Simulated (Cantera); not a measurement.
Input (Python, Cantera) and output of one run.

```python
import numpy as np
import cantera as ct

gas_names = """
    O2 N2
""".split()
cond_names = """
    V(cr) VN(s) VO(s) V2O3(s) V2O4(II) V2O5(L)
""".split()


# ... load() reads the species with a 1 bar reference pressure and builds the phases ...
species = {s.name: s for s in load("nasa_gas.yaml", gas_names) + load("nasa_condensed.yaml", cond_names)}
T = 1450
g = {n: (s.thermo.h(T) - T * s.thermo.s(T)) / (ct.gas_constant * T * np.log(10)) for n, s in species.items()}
valid = cond_names  # the entries whose range holds T


def stable(la, lb):
    # potentials (over RT ln 10) of the two non-metals from log10 p(O2) and log10 p(N2) in bar
    mu = {}
    mu["O"] = (g["O2"] + la) / 2
    mu["N"] = (g["N2"] + lb) / 2
    cost = {}
    for n in valid:
        c = species[n].composition
        cost[n] = (g[n] - sum(c.get(e, 0) * m for e, m in mu.items())) / c["V"]
    return min(cost, key=cost.get)


results = []
for lb in [0, -1.1, -2.1, -3.2, -4.3, -5.4, -6.4, -7.5, -8.6, -9.6, -10.7, -11.8, -12.9, -13.9, -15]:
    row = [stable(la, lb) for la in [-19, -17.8, -16.6, -15.4, -14.2, -13.1, -11.9, -10.7, -9.5, -8.3, -7.1, -5.9, -4.8, -3.6, -2.4, -1.2, 0]]
    results.append(row)
    print(f"{lb:6.1f}  " + " ".join(f"{valid.index(n):x}" for n in row))
print("key: " + ", ".join(f"{i:x} {n}" for i, n in enumerate(valid)))
```

Result:

```
   0.0  1 1 1 3 3 3 3 3 3 3 4 4 4 4 4 5 5
  -1.1  1 1 3 3 3 3 3 3 3 3 4 4 4 4 4 5 5
  -2.1  1 1 3 3 3 3 3 3 3 3 4 4 4 4 4 5 5
  -3.2  1 2 3 3 3 3 3 3 3 3 4 4 4 4 4 5 5
  -4.3  2 2 3 3 3 3 3 3 3 3 4 4 4 4 4 5 5
  -5.4  2 2 3 3 3 3 3 3 3 3 4 4 4 4 4 5 5
  -6.4  2 2 3 3 3 3 3 3 3 3 4 4 4 4 4 5 5
  -7.5  2 2 3 3 3 3 3 3 3 3 4 4 4 4 4 5 5
  -8.6  2 2 3 3 3 3 3 3 3 3 4 4 4 4 4 5 5
  -9.6  2 2 3 3 3 3 3 3 3 3 4 4 4 4 4 5 5
 -10.7  2 2 3 3 3 3 3 3 3 3 4 4 4 4 4 5 5
 -11.8  2 2 3 3 3 3 3 3 3 3 4 4 4 4 4 5 5
 -12.9  2 2 3 3 3 3 3 3 3 3 4 4 4 4 4 5 5
 -13.9  2 2 3 3 3 3 3 3 3 3 4 4 4 4 4 5 5
 -15.0  2 2 3 3 3 3 3 3 3 3 4 4 4 4 4 5 5
key: 0 V(cr), 1 VN(s), 2 VO(s), 3 V2O3(s), 4 V2O4(II), 5 V2O5(L)
```

Standard-state values (1 bar) from the NASA 1993 polynomials, evaluated with Cantera. VN, VO: taken at fixed stoichiometry. Not in the tables: V3O5 to V6O13, V2N.
